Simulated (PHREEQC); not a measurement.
Model water analysis in mg/kgw, 25 °C, pH 6.72, pe 1.7:

```csv
constituent,mg/kgw
Na,4.95
K,0.0423
Ca,6.18
Mg,17
Cl,6.03
S(6) as SO4,16.4
Alkalinity as HCO3,80.7
Br,0.0798
Zn,0.113
B,0.528
Fe(2),1.72
F,0.681
Li,0.00189
```

Valence states are taken as typed.

Computed with PHREEQC (ion-association model, phreeqc.dat).

Q: Give the saturation index SI = log(IAP/K) of Fluorite (CaF2), Zn(OH)2(e) (Zn(OH)2), Gypsum (CaSO4:2H2O), before anything precipitates. Which could form?

A: Fluorite -2.30; Zn(OH)2(e) -4.00; Gypsum -3.26. All of them are undersaturated. (pH 6.72.)

Real BF4- forms and hydrolyses slowly; the run takes it at equilibrium. Fluoro complexes past AlF4- and FeF3 are missing from the database. The database's zinc carbonate complexes are estimates, stronger than later reviews accept.
